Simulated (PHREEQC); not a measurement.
Dissolve 0.14 mol/kgw Pb(NO3)2, 0.15 mol/kgw ZnCl2, 0.12 mol/kgw HCl and 0.00027 mol/kgw NaCl at 25 °C. Closed to the air; pH follows from the charge balance.

All values are PHREEQC results (ion-association model, wateq4f.dat), not measurements.

Each row changes one thing in this solution. This is a speciation only: nothing precipitates in the calculation.

```tsv
case	pH	ionic strength (mol/kgw)	Cl- (mol/kgw)	NO3- (mol/kgw)	PbCl+ (mol/kgw)	Pb+2 (mol/kgw)	SI of Cotunnite (PbCl2)	SI of Halite (NaCl)
as made	1.04	0.694	0.280	0.256	0.0743	0.0255	+1.16	-6.06
ZnCl2 replaced by CuCl2 at the same molality	1.04	0.698	0.284	0.257	0.0745	0.0252	+1.16	-6.05
Pb(NO3)2 from 0.14 to 0.154 mol/kgw	1.04	0.714	0.274	0.279	0.0802	0.0280	+1.18	-6.07
diluted 10-fold with water	2.00	0.0859	0.0366	0.0268	0.00451	0.00811	-0.83	-7.80
diluted 2-fold with water	1.33	0.376	0.158	0.130	0.0344	0.0212	+0.59	-6.58
```

The ionic strength passes 0.7 mol/kgw, the rough limit of the ion-association models, in Pb(NO3)2 from 0.14 to 0.154 mol/kgw. Some of these states are supersaturated (in Cotunnite, for instance).
